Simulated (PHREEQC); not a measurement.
Part of a PHREEQC output (ion-association model, wateq4f.dat) (species under 1e-09 mol/kgw left out):

```
Initial solution 1.

-----------------------------Solution composition------------------------------

	Elements           Molality       Moles

	Cl                1.560e-04   1.560e-04
	Ni                7.800e-05   7.800e-05
	S(6)              1.640e-02   1.640e-02

----------------------------Description of solution----------------------------

                                       pH  =   1.684      Charge balance
                                       pe  =   4.000
                        Activity of water  =   0.999
                 Ionic strength (mol/kgw)  =   3.119e-02
                       Mass of water (kg)  =   1.000e+00
                 Total alkalinity (eq/kg)  =  -3.280e-02
                       Temperature (°C)  =  25.00
                  Electrical balance (eq)  =  -1.169e-12
 Percent error, 100*(Cat-|An|)/(Cat+|An|)  =  -0.00
                               Iterations  =   9
                                  Total H  = 1.110452e+02
                                  Total O  = 5.557182e+01

----------------------------Distribution of species----------------------------

                                               Log       Log       Log    mole V
   Species          Molality    Activity  Molality  Activity     Gamma  cm³/mol

   H+              2.372e-02   2.070e-02    -1.625    -1.684    -0.059      0.00
   H2O             5.551e+01   9.993e-01     1.744    -0.000     0.000     18.07
Cl            1.560e-04
   Cl-             1.560e-04   1.314e-04    -3.807    -3.881    -0.074     (0)
   NiCl+           1.134e-08   9.614e-09    -7.945    -8.017    -0.072     (0)
Ni            7.800e-05
   Ni+2            5.641e-05   2.912e-05    -4.249    -4.536    -0.287     (0)
   NiSO4           2.157e-05   2.173e-05    -4.666    -4.663     0.003     (0)
   NiCl+           1.134e-08   9.614e-09    -7.945    -8.017    -0.072     (0)
   Ni(SO4)2-2      8.649e-09   4.465e-09    -8.063    -8.350    -0.287     (0)
S(6)          1.640e-02
   HSO4-           9.078e-03   7.701e-03    -2.042    -2.113    -0.071     (0)
   SO4-2           7.300e-03   3.827e-03    -2.137    -2.417    -0.281     (0)
   NiSO4           2.157e-05   2.173e-05    -4.666    -4.663     0.003     (0)
   Ni(SO4)2-2      8.649e-09   4.465e-09    -8.063    -8.350    -0.287     (0)

------------------------------Saturation indices-------------------------------

  Phase               SI** log IAP   log K(298 K,   1 atm)

  Bunsenite       -13.62     -1.17   12.45  NiO
  H2(g)           -11.37    -14.52   -3.15  H2
  H2O(g)           -1.51     -0.00    1.51  H2O
  Morenosite       -4.60     -6.96   -2.36  NiSO4:7H2O
  Ni(OH)2         -11.97     -1.17   10.80  Ni(OH)2
  Ni4(OH)6SO4     -42.46    -10.46   32.00  Ni4(OH)6SO4
  O2(g)           -60.45    -63.34   -2.89  O2
  Retgersite       -4.91     -6.95   -2.04  NiSO4:6H2O

**For a gas, SI = log10(fugacity). Fugacity = pressure * phi / 1 atm.
  For ideal gases, phi = 1.
```

Problem. What share of the Ni does its main species hold, and what mean charge does dissolved Ni carry?

Solution. Ni+2 holds 72 % of the Ni; over all its species the charge per Ni is 1.45.

Precipitation was switched off in this run. Rows of some solids may be left out of the saturation table. The pe isn't typed and stays at its default of 4, so the indices of metals, sulfur and redox gases mean little.
